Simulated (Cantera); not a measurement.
A perfectly stirred reactor is fed with C₂H₆ : O₂ : N₂ = 0.027 : 0.023 : 1 (molar parts), equivalence ratio 4.1, at 15000 Torr; it is held at 925 K, and followed from long to short residence time.

Detailed kinetics in Cantera: GRI-Mech 3.0 (53 species, 325 reactions). The pressure lies above the range GRI-Mech 3.0 was tuned for (to about 10 atm). The temperature is held fixed by assumption; the heat of reaction is taken as removed at once.

x: mole fraction; the columns are a selection and need not sum to one.

```csv
τ (s),x C₂H₆,x O₂,x OH,x CH₄,x CH₂CO,x C₂H
19,0.00683,3.48e-5,1.08e-10,0.00488,0.000142,<1e-12
4.7,0.00728,?,4.04e-10,?,?,<1e-12
1.2,0.00767,0.000138,1.49e-9,0.00233,0.000317,<1e-12
0.30,0.00799,0.000311,5.68e-9,0.00125,0.000428,<1e-12
0.076,0.00820,0.000933,2.21e-8,0.000417,0.000591,<1e-12
0.019,0.0257,0.0219,<1e-12,3.52e-8,<1e-12,<1e-12
0.0049,0.0257,0.0219,<1e-12,9.11e-9,<1e-12,<1e-12
0.0012,0.0257,0.0219,<1e-12,?,<1e-12,<1e-12
```

Fill in the missing entries.


- 4.7, x O₂: 6.78e-5
- 4.7, x CH₄: 0.00357
- 4.7, x CH₂CO: 0.000221
- 0.0012, x CH₄: 2.17e-9
